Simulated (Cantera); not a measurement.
A perfectly stirred reactor is fed with C2H6 : O2 : N2 = 1 : 6.86 : 29.5 (molar parts), equivalence ratio 0.51, at 3750 Torr; it is adiabatic with a 800 K inlet, and is followed from long to short residence time, starting on the burning branch (τ in s: 0.034, 0.017, 0.0081, 0.0039, 0.0019, 0.00091, 0.00044, 0.00021, 0.0001, 5e-05).

Cantera simulation using GRI-Mech 3.0 (53 species, 325 reactions); the numbers are that mechanism's predictions, not measurements.

Q: What does this change do: pressure from 3750 Torr to 480 Torr?

A: 
```tsv
quantity	before	after
blow-out, bracketed by the residence times tried	burning at 0.100 ms, out at 50.0 µs	burning at 0.210 ms, out at 0.100 ms
x(C2H6) at τ = 34.0 ms	1.09e-6	2.08e-6
x(O2) at τ = 34.0 ms	0.0887	0.0884
x(H) at τ = 34.0 ms	3.59e-6	0.000135
x(CH2) at τ = 34.0 ms	8.65e-9	4.98e-8
x(O) at τ = 34.0 ms	6.53e-5	0.000777
x(C2H6) at τ = 0.910 ms	1.44e-5	2.91e-5
x(O2) at τ = 0.910 ms	0.0895	0.0908
x(H) at τ = 0.910 ms	8.48e-5	0.00178
x(CH2) at τ = 0.910 ms	2.25e-7	9.45e-7
x(O) at τ = 0.910 ms	0.000507	0.00388
```
